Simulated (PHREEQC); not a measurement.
PHREEQC input (ion-association model, phreeqc.dat):

```
SOLUTION 1
  temp 80
  units mmol/kgw
  pH 7 charge
  S(6) 28.4
  Zn 2.9
  Na 51
  Cl 0.067
END
```

Output:

```
Initial solution 1.

-----------------------------Solution composition------------------------------

	Elements           Molality       Moles

	Cl                6.700e-05   6.700e-05
	Na                5.100e-02   5.100e-02
	S(6)              2.840e-02   2.840e-02
	Zn                2.900e-03   2.900e-03

----------------------------Description of solution----------------------------

                                       pH  =   4.919      Charge balance
                                       pe  =   4.000
    Specific Conductance (µS/cm,  80°C)  = 12119
                        Density (g/cm³)  =   0.97535
                               Volume (L)  =   1.02947
                        Activity of water  =   0.999
                 Ionic strength (mol/kgw)  =   7.604e-02
                       Mass of water (kg)  =   1.000e+00
                 Total alkalinity (eq/kg)  =  -6.700e-05
                       Temperature (°C)  =  80.00
                  Electrical balance (eq)  =   1.121e-12
 Percent error, 100*(Cat-|An|)/(Cat+|An|)  =   0.00
                               Iterations  =   6
                                  Total H  = 1.110125e+02
                                  Total O  = 5.561982e+01

----------------------------Distribution of species----------------------------

                                               Log       Log       Log    mole V
   Species          Molality    Activity  Molality  Activity     Gamma  cm³/mol

   H+              1.468e-05   1.205e-05    -4.833    -4.919    -0.086      0.00
   OH-             2.807e-08   2.136e-08    -7.552    -7.670    -0.119     -4.18
   H2O             5.551e+01   9.987e-01     1.744    -0.001     0.000     18.54
Cl            6.700e-05
   Cl-             6.633e-05   5.074e-05    -4.178    -4.295    -0.116     17.73
   ZnCl+           6.678e-07   5.128e-07    -6.175    -6.290    -0.115     15.97
   ZnOHCl          6.628e-11   6.745e-11   -10.179   -10.171     0.008     (0)
   ZnCl2           3.226e-11   3.283e-11   -10.491   -10.484     0.008     41.85
   ZnCl3-          3.216e-15   2.470e-15   -14.493   -14.607    -0.115     18.58
   ZnCl4-2         2.441e-19   9.075e-20   -18.613   -19.042    -0.430    148.82
H(0)          1.273e-21
   H2              6.365e-22   6.477e-22   -21.196   -21.189     0.008     28.57
Na            5.100e-02
   Na+             4.818e-02   3.758e-02    -1.317    -1.425    -0.108      0.41
   NaSO4-          2.820e-03   2.216e-03    -2.550    -2.654    -0.105     11.66
   NaOH            7.888e-20   8.027e-20   -19.103   -19.095     0.008     (0)
O(0)          1.883e-35
   O2              9.417e-36   9.583e-36   -35.026   -35.018     0.008     33.17
S(6)          2.840e-02
   SO4-2           2.373e-02   8.764e-03    -1.625    -2.057    -0.433     16.53
   NaSO4-          2.820e-03   2.216e-03    -2.550    -2.654    -0.105     11.66
   ZnSO4           1.398e-03   1.423e-03    -2.854    -2.847     0.008     16.79
   Zn(SO4)2-2      1.961e-04   7.091e-05    -3.708    -4.149    -0.442     13.97
   HSO4-           5.427e-05   4.209e-05    -4.265    -4.376    -0.110     41.64
Zn            2.900e-03
   ZnSO4           1.398e-03   1.423e-03    -2.854    -2.847     0.008     16.79
   Zn+2            1.303e-03   4.845e-04    -2.885    -3.315    -0.430    -27.66
   Zn(SO4)2-2      1.961e-04   7.091e-05    -3.708    -4.149    -0.442     13.97
   ZnOH+           1.922e-06   1.490e-06    -5.716    -5.827    -0.110     (0)
   ZnCl+           6.678e-07   5.128e-07    -6.175    -6.290    -0.115     15.97
   ZnOHCl          6.628e-11   6.745e-11   -10.179   -10.171     0.008     (0)
   Zn(OH)2         4.115e-11   4.187e-11   -10.386   -10.378     0.008     (0)
   ZnCl2           3.226e-11   3.283e-11   -10.491   -10.484     0.008     41.85
   ZnCl3-          3.216e-15   2.470e-15   -14.493   -14.607    -0.115     18.58
   Zn(OH)3-        1.415e-17   1.097e-17   -16.849   -16.960    -0.110     (0)
   ZnCl4-2         2.441e-19   9.075e-20   -18.613   -19.042    -0.430    148.82
   Zn(OH)4-2       3.984e-25   1.441e-25   -24.400   -24.841    -0.442     (0)

------------------------------Saturation indices-------------------------------

  Phase               SI** log IAP   log K(353 K,   1 atm)

  H2(g)           -18.06    -21.19   -3.13  H2
  H2O(g)           -0.33     -0.00    0.33  H2O
  Halite           -7.33     -5.72    1.61  NaCl
  O2(g)           -31.91    -35.02   -3.11  O2
  Zn(OH)2(e)       -4.98      6.52   11.50  Zn(OH)2

**For a gas, SI = log10(fugacity). Fugacity = pressure * phi / 1 atm.
  For ideal gases, phi = 1.
```

Precipitation was switched off in this run. Species that the database lacks are ignored. Constants without temperature data keep their 25 °C values here. Rows of some solids may be left out of the saturation table. The pe isn't typed and stays at its default of 4, so the indices of metals, sulfur and redox gases mean little. Solids whose constants lack an enthalpy keep their 25 °C log K in the table.
